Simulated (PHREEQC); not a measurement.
PHREEQC input (ion-association model, phreeqc.dat):

```
SOLUTION_MASTER_SPECIES
  Tma  Tma+  0  Tma  74.145  # tetramethylammonium, taken as a free cation
SOLUTION_SPECIES
  Tma+ = Tma+
    -log_k 0
    -gamma 4.0 0
SOLUTION 1
  temp 20
  units mmol/kgw
  pH 7 charge
  F 60.81
  Tma 0.51
  Si 9.1
END
```

Output (species under 1e-12 mol/kgw left out):

```
Initial solution 1.

-----------------------------Solution composition------------------------------

	Elements           Molality       Moles

	F                 6.081e-02   6.081e-02
	Si                9.100e-03   9.100e-03
	Tma               5.100e-04   5.100e-04

----------------------------Description of solution----------------------------

                                       pH  =   1.803      Charge balance
                                       pe  =   4.000
    Specific Conductance (µS/cm,  20°C)  = 5013
                        Density (g/cm³)  =   0.99921
                               Volume (L)  =   1.00227
                        Activity of water  =   0.999
                 Ionic strength (mol/kgw)  =   2.748e-02
                       Mass of water (kg)  =   1.000e+00
                 Total alkalinity (eq/kg)  =  -6.030e-02
                       Temperature (°C)  =  20.00
                  Electrical balance (eq)  =  -1.490e-10
 Percent error, 100*(Cat-|An|)/(Cat+|An|)  =  -0.00
                               Iterations  =  12
                                  Total H  = 1.110368e+02
                                  Total O  = 5.550644e+01

----------------------------Distribution of species----------------------------

                                               Log       Log       Log    mole V
   Species          Molality    Activity  Molality  Activity     Gamma  cm³/mol

   H+              1.792e-02   1.574e-02    -1.747    -1.803    -0.056      0.00
   H2O             5.551e+01   9.994e-01     1.744    -0.000     0.000     18.05
F             6.081e-02
   SiF6-2          9.043e-03   4.927e-03    -2.044    -2.307    -0.264     42.71
   HF              6.196e-03   6.235e-03    -2.208    -2.205     0.003     12.26
   F-              3.395e-04   2.887e-04    -3.469    -3.540    -0.070     -1.26
   HF2-            7.741e-06   6.623e-06    -5.111    -5.179    -0.068     21.93
Si            9.100e-03
   SiF6-2          9.043e-03   4.927e-03    -2.044    -2.307    -0.264     42.71
   H4SiO4          5.684e-05   5.720e-05    -4.245    -4.243     0.003     52.53
Tma           5.100e-04
   Tma+            5.100e-04   4.352e-04    -3.292    -3.361    -0.069     (0)

------------------------------Saturation indices-------------------------------

  Phase               SI** log IAP   log K(293 K,   1 atm)

  Chalcedony       -0.63     -4.24   -3.61  SiO2
  H2(g)           -11.65    -14.73   -3.09  H2
  H2O(g)           -1.63     -0.00    1.63  H2O
  O2(g)           -61.70    -64.55   -2.85  O2
  Quartz           -0.19     -4.24   -4.06  SiO2
  SiO2(a)          -1.49     -4.24   -2.75  SiO2

**For a gas, SI = log10(fugacity). Fugacity = pressure * phi / 1 atm.
  For ideal gases, phi = 1.
```

Precipitation was switched off in this run. (CH3)4N+ isn't in the database: it is added as a free cation with an ion size of 4 Å. SiF6-2 is the database's only silicon fluoride. Rows of some solids may be left out of the saturation table. The pe isn't typed and stays at its default of 4, so the indices of metals, sulfur and redox gases mean little. The printed conductance leaves out ions that have no diffusion coefficient in the database.
